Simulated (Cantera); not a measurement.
## Reactions in the system C-H-O-Ti

Cantera with NASA thermochemical tables; ideal gases at 1 bar, condensed phases pure. Values are per mole of reaction as written; species without (g) are pure solids or liquids, kept so even where they would boil at 1 bar. TiO: taken at fixed stoichiometry.

3 Ti₂O₃ + CH₃OH(g) → 6 TiO + C + 2 H₂O₂(g)

```tsv
T (K)	ΔH° (kJ)	ΔS° (J/K)	ΔG° (kJ)	log10 K
300	1234.8	211.1	1171.4	-203.96
725	1214.6	172.2	1089.8	-78.52
825	1210.4	166.8	1072.8	-67.93
925	1206.8	162.6	1056.4	-59.65
1025	1203.9	159.6	1040.3	-53.01
1125	1201.8	157.6	1024.4	-47.56
1225	1200.4	156.5	1008.7	-43.01
```

10 TiO + 2 C₃H₈(g) → 3 C₂H₂(g) + 10 Ti + 5 H₂O₂(g)

```tsv
T (K)	ΔH° (kJ)	ΔS° (J/K)	ΔG° (kJ)	log10 K	condensed phases
300	5639.2	1194.4	5280.9	-919.47	TiO(s), Ti(α)
725	5632.1	1186.9	4771.6	-343.77	TiO(s), Ti(α)
825	5624.9	1177.6	4653.3	-294.62	TiO(s), Ti(α)
925	5616.4	1167.9	4536.1	-256.14	TiO(s), Ti(α)
1025	5606.9	1158.2	4419.8	-225.23	TiO(s), Ti(α)
1125	5600.2	1151.9	4304.3	-199.85	TiO(s), Ti(α)
1225	5625.4	1174.0	4187.2	-178.54	TiO(s), Ti(β)
```
